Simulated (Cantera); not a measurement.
Predominance diagram of Cu at 1002 °C against the partial pressures of O2 and F2 (log10, bar). Cantera with NASA thermochemical tables; ideal gases at 1 bar, condensed phases pure. Candidates: Cu(s), CuF2(l), CuO(s), Cu2O(s). Only these pure phases compete in this equilibrium. 

Question: Which phase is stable at these pairs, and which metal-bearing vapour leads over it? (-27.9, -7.8); (-6.4, -2.6); (-17.1, -6.5); (-10.7, -17); (-30, -9.2); (-8.6, -2.6); (-12.9, -2.6)

Answer: 
| log p(O2) | log p(F2) | phase | chief vapour | log p (bar) |
|---|---|---|---|---|
| -27.9 | -7.8 | CuF2(l) | CuF2 | -2.5 |
| -6.4 | -2.6 | CuF2(l) | CuF2 | -2.5 |
| -17.1 | -6.5 | CuF2(l) | CuF2 | -2.5 |
| -10.7 | -17 | Cu(s) | CuF | -3.5 |
| -30 | -9.2 | CuF2(l) | CuF2 | -2.5 |
| -8.6 | -2.6 | CuF2(l) | CuF2 | -2.5 |
| -12.9 | -2.6 | CuF2(l) | CuF2 | -2.5 |
